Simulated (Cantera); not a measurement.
A Cantera script and what it prints.

```python
import numpy as np
import cantera as ct

gas_names = """
    H HNO HNO2 HNO3 HO2 H2 H2O H2O2 N NH NH2 NH3 NH2OH NO NO2 NO3 N2 N2H2 N2H4 N2O O OH O2 O3 Si SiH
    SiH2 SiH3 SiH4 SiN SiO SiO2 Si2 Si2N Si3
""".split()
cond_names = """
    H2O(s) H2O(L) Si(cr) Si(L) SiO2(Lqz) SiO2(hqz) SiO2(L) Si2N2O(s) Si3N4(a)
""".split()


def load(file, names, dense=False):
    # The tables refer to 1 bar. Condensed volumes are neglected.
    table = {s.name: s for s in ct.Species.list_from_file(file)}
    out = []
    for n in names:
        d = dict(table[n].input_data)
        d["thermo"] = dict(d["thermo"], **{"reference-pressure": 1e5})
        if dense:
            d["equation-of-state"] = {"model": "constant-volume", "density": "1e6 g/cm^3"}
        out.append(ct.Species.from_dict(d))
    return out


gas = ct.Solution(thermo="ideal-gas", species=load("nasa_gas.yaml", gas_names))
cond = {s.name: ct.Solution(thermo="fixed-stoichiometry", species=[s], name=s.name)
        for s in load("nasa_condensed.yaml", cond_names, dense=True)}
atoms = {
    'Si2H6': {'Si': 2, 'H': 6},
    'N2O': {'N': 2, 'O': 1},
    'N2': {'N': 2},
}
top_T = {'Si2N2O(s)': 2100, 'Si3N4(a)': 2400}  # K; cautious upper limits of use, not melting points


def equilibrate(T, P, feed):
    n = {}
    for name, mol in feed.items():
        for a, k in atoms[name].items():
            n[a] = n.get(a, 0.0) + k * mol
    gas.TPX = T, P, n
    mass = sum(n.values()) * gas.mean_molecular_weight
    gas.equilibrate("TP")
    valid = [c for c in cond.values() if c.min_temp <= T <= top_T.get(c.name, c.max_temp)]
    mix = ct.Mixture([(gas, mass / gas.mean_molecular_weight)] + [(c, 0.0) for c in valid])
    mix.T, mix.P = T, P
    mix.equilibrate("TP", solver="vcs", rtol=1e-11, max_steps=5000)
    return mix


results = []
P = 13332.2  # Pa
for T in [798, 898, 998, 1098, 1198, 1298, 1398, 1498, 1598, 1698, 1798, 1898, 1998]:
    for m in [0.28, 0.87, 1.5, 2, 2.6, 3.2, 3.8, 4.4, 5]:
        feed = {'Si2H6': 1, 'N2O': m, 'N2': 130}  # mol
        mix = equilibrate(T, P, feed)
        results.append((T, P, feed, dict(zip(mix.species_names, mix.species_moles))))

for T, P, feed, n in results:
    print(f"{T:7g} {feed['N2O']:10.4g}  " + (" + ".join(c for c in cond_names if n.get(c, 0) > 1e-12) or "gas only"))
```

It prints:

```
    798       0.28  Si2N2O(s) + Si3N4(a)
    798       0.87  Si2N2O(s) + Si3N4(a)
    798        1.5  SiO2(Lqz) + Si2N2O(s)
    798          2  SiO2(Lqz) + Si2N2O(s)
    798        2.6  SiO2(Lqz) + Si2N2O(s)
    798        3.2  SiO2(Lqz) + Si2N2O(s)
    798        3.8  SiO2(Lqz) + Si2N2O(s)
    798        4.4  SiO2(Lqz)
    798          5  SiO2(Lqz)
    898       0.28  Si2N2O(s) + Si3N4(a)
    898       0.87  Si2N2O(s) + Si3N4(a)
    898        1.5  SiO2(hqz) + Si2N2O(s)
    898          2  SiO2(hqz) + Si2N2O(s)
    898        2.6  SiO2(hqz) + Si2N2O(s)
    898        3.2  SiO2(hqz) + Si2N2O(s)
    898        3.8  SiO2(hqz) + Si2N2O(s)
    898        4.4  SiO2(hqz)
    898          5  SiO2(hqz)
    998       0.28  Si2N2O(s) + Si3N4(a)
    998       0.87  Si2N2O(s) + Si3N4(a)
    998        1.5  SiO2(hqz) + Si2N2O(s)
    998          2  SiO2(hqz) + Si2N2O(s)
    998        2.6  SiO2(hqz) + Si2N2O(s)
    998        3.2  SiO2(hqz) + Si2N2O(s)
    998        3.8  SiO2(hqz) + Si2N2O(s)
    998        4.4  SiO2(hqz)
    998          5  SiO2(hqz)
   1098       0.28  Si2N2O(s) + Si3N4(a)
   1098       0.87  Si2N2O(s) + Si3N4(a)
   1098        1.5  SiO2(hqz) + Si2N2O(s)
   1098          2  SiO2(hqz) + Si2N2O(s)
   1098        2.6  SiO2(hqz) + Si2N2O(s)
   1098        3.2  SiO2(hqz) + Si2N2O(s)
   1098        3.8  SiO2(hqz) + Si2N2O(s)
   1098        4.4  SiO2(hqz)
   1098          5  SiO2(hqz)
   1198       0.28  Si2N2O(s) + Si3N4(a)
   1198       0.87  Si2N2O(s) + Si3N4(a)
   1198        1.5  SiO2(hqz) + Si2N2O(s)
   1198          2  SiO2(hqz) + Si2N2O(s)
   1198        2.6  SiO2(hqz) + Si2N2O(s)
   1198        3.2  SiO2(hqz) + Si2N2O(s)
   1198        3.8  SiO2(hqz) + Si2N2O(s)
   1198        4.4  SiO2(hqz)
   1198          5  SiO2(hqz)
   1298       0.28  Si2N2O(s) + Si3N4(a)
   1298       0.87  Si2N2O(s) + Si3N4(a)
   1298        1.5  SiO2(hqz) + Si2N2O(s)
   1298          2  SiO2(hqz) + Si2N2O(s)
   1298        2.6  SiO2(hqz) + Si2N2O(s)
   1298        3.2  SiO2(hqz) + Si2N2O(s)
   1298        3.8  SiO2(hqz) + Si2N2O(s)
   1298        4.4  SiO2(hqz)
   1298          5  SiO2(hqz)
   1398       0.28  Si2N2O(s) + Si3N4(a)
   1398       0.87  Si2N2O(s) + Si3N4(a)
   1398        1.5  SiO2(hqz) + Si2N2O(s)
   1398          2  SiO2(hqz) + Si2N2O(s)
   1398        2.6  SiO2(hqz) + Si2N2O(s)
   1398        3.2  SiO2(hqz) + Si2N2O(s)
   1398        3.8  SiO2(hqz) + Si2N2O(s)
   1398        4.4  SiO2(hqz)
   1398          5  SiO2(hqz)
   1498       0.28  Si2N2O(s) + Si3N4(a)
   1498       0.87  Si2N2O(s) + Si3N4(a)
   1498        1.5  SiO2(hqz) + Si2N2O(s)
   1498          2  SiO2(hqz) + Si2N2O(s)
   1498        2.6  SiO2(hqz) + Si2N2O(s)
   1498        3.2  SiO2(hqz) + Si2N2O(s)
   1498        3.8  SiO2(hqz) + Si2N2O(s)
   1498        4.4  SiO2(hqz)
   1498          5  SiO2(hqz)
   1598       0.28  Si2N2O(s) + Si3N4(a)
   1598       0.87  Si2N2O(s) + Si3N4(a)
   1598        1.5  SiO2(hqz) + Si2N2O(s)
   1598          2  SiO2(hqz) + Si2N2O(s)
   1598        2.6  SiO2(hqz) + Si2N2O(s)
   1598        3.2  SiO2(hqz) + Si2N2O(s)
   1598        3.8  SiO2(hqz) + Si2N2O(s)
   1598        4.4  SiO2(hqz)
   1598          5  SiO2(hqz)
   1698       0.28  Si2N2O(s) + Si3N4(a)
   1698       0.87  Si2N2O(s) + Si3N4(a)
   1698        1.5  SiO2(L) + Si2N2O(s)
   1698          2  SiO2(L) + Si2N2O(s)
   1698        2.6  SiO2(L) + Si2N2O(s)
   1698        3.2  SiO2(L) + Si2N2O(s)
   1698        3.8  SiO2(L)
   1698        4.4  SiO2(L)
   1698          5  SiO2(L)
   1798       0.28  Si2N2O(s) + Si3N4(a)
   1798       0.87  Si2N2O(s) + Si3N4(a)
   1798        1.5  Si2N2O(s)
   1798          2  Si2N2O(s)
   1798        2.6  SiO2(L)
   1798        3.2  SiO2(L)
   1798        3.8  SiO2(L)
   1798        4.4  SiO2(L)
   1798          5  SiO2(L)
   1898       0.28  Si3N4(a)
   1898       0.87  Si3N4(a)
   1898        1.5  Si2N2O(s)
   1898          2  gas only
   1898        2.6  SiO2(L)
   1898        3.2  SiO2(L)
   1898        3.8  SiO2(L)
   1898        4.4  SiO2(L)
   1898          5  SiO2(L)
   1998       0.28  Si(L)
   1998       0.87  Si(L)
   1998        1.5  Si(L)
   1998          2  gas only
   1998        2.6  SiO2(L)
   1998        3.2  SiO2(L)
   1998        3.8  SiO2(L)
   1998        4.4  SiO2(L)
   1998          5  SiO2(L)
```

Equilibrium computed with Cantera from the NASA thermochemical tables; the gas is ideal and each condensed phase is pure. The feed counts by its element totals alone. Mutual solubility and eutectic melting of coexisting phases are not modelled. The tables hold silica as quartz up to 1696 K and as liquid above; real silica turns to tridymite and cristobalite and melts near 1996 K.
